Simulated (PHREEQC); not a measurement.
PHREEQC input (ion-association model, phreeqc.dat):

```
SOLUTION 1
  temp 25
  units mol/kgw
  pH 7 charge
  F 0.2558
  N(-3) 0.0029
  Si 2.7e-05
END
```

Output (species under 1e-10 mol/kgw left out):

```
Initial solution 1.

-----------------------------Solution composition------------------------------

	Elements           Molality       Moles

	F                 2.558e-01   2.558e-01
	N(-3)             2.900e-03   2.900e-03
	Si                2.700e-05   2.700e-05

----------------------------Description of solution----------------------------

                                       pH  =   1.802      Charge balance
                                       pe  =   4.000
    Specific Conductance (µS/cm,  25°C)  = 6388
                        Density (g/cm³)  =   0.99914
                               Volume (L)  =   1.00604
                        Activity of water  =   0.995
                 Ionic strength (mol/kgw)  =   2.071e-02
                       Mass of water (kg)  =   1.000e+00
                 Total alkalinity (eq/kg)  =  -2.529e-01
                       Temperature (°C)  =  25.00
                  Electrical balance (eq)  =   1.891e-18
 Percent error, 100*(Cat-|An|)/(Cat+|An|)  =   0.00
                               Iterations  =  20
                                  Total H  = 1.112768e+02
                                  Total O  = 5.550622e+01

----------------------------Distribution of species----------------------------

                                               Log       Log       Log    mole V
   Species          Molality    Activity  Molality  Activity     Gamma  cm³/mol

   H+              1.778e-02   1.579e-02    -1.750    -1.802    -0.051      0.00
   H2O             5.551e+01   9.955e-01     1.744    -0.002     0.000     18.07
F             2.558e-01
   HF              2.254e-01   2.265e-01    -0.647    -0.645     0.002     12.50
   F-              1.106e-02   9.565e-03    -1.956    -2.019    -0.063     -1.21
   HF2-            9.567e-03   8.314e-03    -2.019    -2.080    -0.061     22.17
   SiF6-2          2.700e-05   1.563e-05    -4.569    -4.806    -0.237     43.00
N(-3)         2.900e-03
   NH4+            2.900e-03   2.493e-03    -2.538    -2.603    -0.066     18.06
Si            2.700e-05
   SiF6-2          2.700e-05   1.563e-05    -4.569    -4.806    -0.237     43.00

------------------------------Saturation indices-------------------------------

  Phase               SI** log IAP   log K(298 K,   1 atm)

  Chalcedony      -12.12    -15.67   -3.55  SiO2
  H2(g)           -11.65    -14.75   -3.10  H2
  H2O(g)           -1.50     -0.00    1.50  H2O
  NH3(g)          -11.84    -10.05    1.80  NH3
  O2(g)           -59.99    -62.88   -2.89  O2
  Quartz          -11.69    -15.67   -3.98  SiO2
  SiO2(a)         -12.96    -15.67   -2.71  SiO2

**For a gas, SI = log10(fugacity). Fugacity = pressure * phi / 1 atm.
  For ideal gases, phi = 1.
```

No solid was allowed to form. SiF6-2 is the database's only silicon fluoride. Rows of some solids may be left out of the saturation table. The pe isn't typed and stays at its default of 4, so the indices of metals, sulfur and redox gases mean little. The printed conductance leaves out ions that have no diffusion coefficient in the database.
